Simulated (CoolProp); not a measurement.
The fluid at 364.59 K and 13.5 MPa flows at 11 m/s in a round tube of 20 mm bore and 15 µm roughness, fully developed (64/Re and Nu = 3.66 if laminar; Colebrook and Gnielinski if turbulent). The same conditions are run with several fluids, on thermodynamics alone (safety and materials aside).

Computed with CoolProp (reference Helmholtz-energy equation of state of each fluid (ammonia: Gao 2020; n-nonane: Lemmon 2006; R152A: Outcalt 1996; R1234ze(E): Thol 2016; toluene: Lemmon 2006)).

| fluid | Reynolds number | Darcy friction factor | pressure drop (Pa/m) | heat-transfer coefficient (W/(m² K)) | mass flow (kg/h) |
|---|---|---|---|---|---|
| ammonia | 1440000 | 0.0186 | 28300 | 64300 | 6260 |
| n-nonane | 390000 | 0.0193 | 39400 | 15200 | 8420 |
| R152A | 1670000 | 0.0186 | 44100 | 26600 | 9760 |
| R1234ze(E) | 1820000 | 0.0185 | 57600 | 23900 | 12800 |
| toluene | 553000 | 0.0190 | 46800 | 18000 | 10100 |

Transport values come from each fluid's own correlations; those of R152A, R1234ze(E) are estimates that may be off by 10 % or more.
